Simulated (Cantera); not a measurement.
A freely propagating, adiabatic, planar premixed flame of 13.6 % CH4, 18.1 % O2, 68.3 % N2, unburnt at 450 K and 1.01 bar; multicomponent transport, grid criteria slope 0.08 and curve 0.16, no radiation.

Computed with Cantera and GRI-Mech 3.0 (53 species, 325 reactions). Burning velocities carry a grid error of a few per cent, more on coarse grids.

x: mole fraction of selected species; z is measured from the peak of heat release.

| z (mm) | T (K) | u (m/s) | x CH4 | x O2 | x C2H6 | x H2O2 | x CH2O | x C2H |
|---|---|---|---|---|---|---|---|---|
| -2.89 | 451 | 0.242 | 0.136 | 0.180 | 1.20e-7 | 2.75e-8 | 2.14e-7 | <1e-8 |
| -1.93 | 457 | 0.246 | 0.134 | 0.179 | 1.39e-6 | 2.15e-7 | 2.22e-6 | <1e-8 |
| -1.45 | 479 | 0.260 | 0.132 | 0.176 | 1.08e-5 | 1.05e-6 | 1.51e-5 | <1e-8 |
| -0.964 | ___ | 0.332 | 0.122 | 0.165 | 0.000120 | 5.63e-6 | 0.000136 | <1e-8 |
| -0.482 | ___ | 0.593 | 0.0846 | 0.121 | 0.00105 | 1.39e-5 | 0.000779 | <1e-8 |
| -0.241 | ___ | 0.812 | 0.0500 | 0.0779 | 0.00156 | 5.16e-6 | 0.000893 | <1e-8 |
| 0 | ___ | 1.02 | 0.0173 | 0.0314 | 0.000413 | 9.12e-7 | 0.000372 | 3.29e-7 |
| 0.241 | 1919 | 1.12 | 0.00486 | 0.00842 | 3.12e-5 | 2.05e-7 | 0.000106 | 1.08e-6 |
| 0.482 | 1971 | 1.15 | 0.00217 | 0.00227 | 4.87e-6 | 4.66e-8 | 3.80e-5 | 9.72e-7 |
| 0.964 | 1998 | 1.16 | 0.00113 | 0.000268 | 6.61e-7 | <1e-8 | 1.08e-5 | 5.11e-7 |
| 1.93 | 2006 | 1.17 | 0.000794 | 1.61e-5 | 1.35e-7 | <1e-8 | 3.82e-6 | 2.26e-7 |
| 3.85 | 2007 | 1.17 | 0.000585 | 6.41e-7 | 4.48e-8 | <1e-8 | 1.95e-6 | 1.13e-7 |
| 7.71 | 2005 | 1.17 | 0.000356 | 3.19e-7 | 1.50e-8 | <1e-8 | 1.06e-6 | 5.23e-8 |

### Question
Some entries are withheld; supply them.

### Answer

- -0.964, T (K): 602
- -0.482, T (K): 1049
- -0.241, T (K): 1416
- 0, T (K): 1757
